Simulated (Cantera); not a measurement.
Feed: 1 mol C2F6, 1 mol F2, 5.1 mol H2, equilibrated at 2627 °C and 1.00 bar.

Cantera equilibrium calculation (NASA polynomials, part measured and part estimated; ideal gas, pure solids and liquids). The feed counts by its element totals alone. The numbers say what is thermodynamically allowed, not how fast it happens.

```tsv
species	before	after
HF	0.861	0.512
CF2	2.67e-5	0.273
F	0.00163	0.165
CF4	<1e-9	0.0234
CF3	1.08e-8	0.0111
H2	0.0969	3.36e-6
H	0.0358	0.000211
CF	0.000152	0.0154
C2H2 (acetylene)	0.00446	1.55e-7
C4H2	8.57e-5	2.97e-9
C2F4	<1e-9	2.41e-5
C2H2 (vinylidene)	1.11e-5	<1e-9
C2F2	1.12e-8	0.000114
CHF3	3.23e-9	1.96e-5
C(graphite), mol	1.90	0.104
```
Gas species are given as mole fractions.

Task: Which change was made?
A. F2 from 1 to 0.22 mol
B. H2 from 5.1 to 1.5 mol
C. temperature from 2627 °C to 2100 °C
D. temperature from 2627 °C to 2050 °C

Result: B, H2 from 5.1 to 1.5 mol. The tables' values for C2F4 are old estimates; treat these amounts as uncertain. Gases not in the tables: C2F6 and larger saturated fluorocarbons
